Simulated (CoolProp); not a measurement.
The fluid at 293.15 K and 6.07 MPa flows at 5.5 m/s in a round tube of 6 mm bore and 15 µm roughness, fully developed (64/Re and Nu = 3.66 if laminar; Colebrook and Gnielinski if turbulent). The same conditions are run with several fluids, on thermodynamics alone (safety and materials aside).

Computed with CoolProp (reference Helmholtz-energy equation of state of each fluid (CHF3 (R23): Penoncello 2003; C3F8 (R218): Lemmon 2006; R142b: Lemmon 2006; isobutane: Bücker 2006; R13: Platzer 1990)). The equations of Platzer and Polt are older, rougher fits.

Problem. Rank CHF3 (R23), C3F8 (R218), R142b, isobutane, R13 by Reynolds number, highest first.

Solution. CHF3 (R23) (416000), R13 (409000), C3F8 (R218) (213000), R142b (144000), isobutane (107000)

| fluid | Darcy friction factor | pressure drop (Pa/m) | heat-transfer coefficient (W/(m² K)) | mass flow (kg/h) |
|---|---|---|---|---|
| CHF3 (R23) | 0.0253 | 58800 | 22500 | 517 |
| C3F8 (R218) | 0.0256 | 91300 | 11800 | 792 |
| R142b | 0.0259 | 74600 | 12500 | 639 |
| isobutane | 0.0262 | 37500 | 10800 | 318 |
| R13 | 0.0253 | 67200 | 15400 | 591 |

Transport values come from each fluid's own correlations; those of C3F8 (R218), R142b, R13 are estimates that may be off by 10 % or more.
